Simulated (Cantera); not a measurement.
A Cantera script and what it prints.

```python
import numpy as np
import cantera as ct

gas_names = """
    C CN CO CO2 C2 CCN CNC C2N2 C2O C3 C3O2 C4 C4N2 C5 N NCO NO NO2 NO3 N2 N2O O O2 O3 Si SiC SiC2 SiN
    SiO SiO2 Si2 Si2C Si2N Si3
""".split()
cond_names = """
    C(gr) Si(cr) Si(L) SiC(b) SiO2(Lqz) SiO2(hqz) SiO2(L) Si2N2O(s) Si3N4(a)
""".split()


# ... load() reads the species with a 1 bar reference pressure and builds the phases ...
atoms = {
    'SiC': {'Si': 1, 'C': 1},
    'CO2': {'C': 1, 'O': 2},
    'N2': {'N': 2},
}
top_T = {'C(gr)': 4500, 'SiC(b)': 3050, 'Si2N2O(s)': 2100, 'Si3N4(a)': 2400}  # K; cautious upper limits of use, not melting points


# ... equilibrate(T, P, feed) seeds the gas with the atoms and calls Mixture.equilibrate('TP', solver="vcs", rtol=1e-11, max_steps=5000) ...
results = []
feed = {'SiC': 1, 'CO2': 0.55, 'N2': 6.2}  # mol
P = 133.322  # Pa
for T in [1550, 1600, 1650, 1700, 1750, 1800, 1850, 1900, 1950, 2000, 2050]:
    mix = equilibrate(T, P, feed)
    results.append((T, P, feed, dict(zip(mix.species_names, mix.species_moles))))
    x = sorted(zip(gas.X, gas.species_names), reverse=True)
    print(f"T = {T:g} K  P = {P:g} Pa  gas = {mix.phase_moles(0):.4g} mol")
    print("   x: " + "  ".join(f"{s} {v:.3e}" for v, s in x if v > 0.0001))
    print("   condensed (mol): " + ("  ".join(f"{mix.phase(i).name} {mix.phase_moles(i):.4g}"
          for i in range(1, mix.n_phases) if mix.phase_moles(i) > 1e-12) or "none"))
```

Output:

```
T = 1550 K  P = 133.322 Pa  gas = 6.988 mol
   x: N2 8.649e-01  CO 1.292e-01  SiO 5.852e-03
   condensed (mol): SiC(b) 0.647  Si2N2O(s) 0.1561
T = 1600 K  P = 133.322 Pa  gas = 7.129 mol
   x: N2 8.577e-01  CO 1.217e-01  SiO 2.058e-02
   condensed (mol): SiC(b) 0.6822  Si2N2O(s) 0.08551
T = 1650 K  P = 133.322 Pa  gas = 7.3 mol
   x: N2 8.493e-01  CO 1.130e-01  SiO 3.766e-02
   condensed (mol): SiC(b) 0.7249
T = 1700 K  P = 133.322 Pa  gas = 7.301 mol
   x: N2 8.493e-01  CO 1.130e-01  SiO 3.763e-02
   condensed (mol): SiC(b) 0.7247
T = 1750 K  P = 133.322 Pa  gas = 7.301 mol
   x: N2 8.492e-01  CO 1.131e-01  SiO 3.757e-02  Si 1.785e-04
   condensed (mol): SiC(b) 0.7243
T = 1800 K  P = 133.322 Pa  gas = 7.303 mol
   x: N2 8.489e-01  CO 1.132e-01  SiO 3.742e-02  Si 4.426e-04
   condensed (mol): SiC(b) 0.7233
T = 1850 K  P = 133.322 Pa  gas = 7.308 mol
   x: N2 8.484e-01  CO 1.134e-01  SiO 3.709e-02  Si 1.041e-03
   condensed (mol): SiC(b) 0.7209
T = 1900 K  P = 133.322 Pa  gas = 7.317 mol
   x: N2 8.473e-01  CO 1.140e-01  SiO 3.637e-02  Si 2.324e-03
   condensed (mol): SiC(b) 0.7158
T = 1950 K  P = 133.322 Pa  gas = 7.337 mol
   x: N2 8.450e-01  CO 1.150e-01  SiO 3.492e-02  Si 4.909e-03  Si2C 1.083e-04
   condensed (mol): SiC(b) 0.7053
T = 2000 K  P = 133.322 Pa  gas = 7.375 mol
   x: N2 8.407e-01  CO 1.170e-01  SiO 3.219e-02  Si 9.735e-03  Si2C 2.669e-04
   condensed (mol): SiC(b) 0.6852
T = 2050 K  P = 133.322 Pa  gas = 7.439 mol
   x: N2 8.334e-01  CO 1.203e-01  SiO 2.758e-02  Si 1.785e-02  Si2C 6.009e-04  SiN 1.379e-04
   condensed (mol): SiC(b) 0.65
```

Cantera equilibrium calculation (NASA polynomials, part measured and part estimated; ideal gas, pure solids and liquids). Mutual solubility and eutectic melting of coexisting phases are not modelled. The tables' values for SiN are old estimates; treat these amounts as uncertain.
